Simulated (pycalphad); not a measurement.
## Invariant reactions of C-Si

All values are pycalphad results on the COST 507 light-alloy database (1999) (1 atm), not direct measurements. No gas phase is included, though pure Si would boil below 3027 °C. These are 1990s assessments: newer ones move some temperatures and phases. Diffusion is slow at the low end, where real alloys seldom reach equilibrium.

```
type            reaction on cooling  T (°C)  Si in phase 1 (at.%)  Si in phase 2 (at.%)  Si in phase 3 (at.%)
----------  -----------------------  ------  --------------------  --------------------  --------------------
peritectic  graphite + liquid → CSI  2823.3                  none                  50.0                  82.7
```

Phases 1 to 3 are ordered by rising Si content. The map covers 227 °C to 3027 °C; reactions that its mapper missed or could not classify are not listed.

Database names, with the compositions (at.%) that they take in these runs: CSI: C 50 Si 50. An entry "none" or "no" means that the model of the phase leaves that element out.
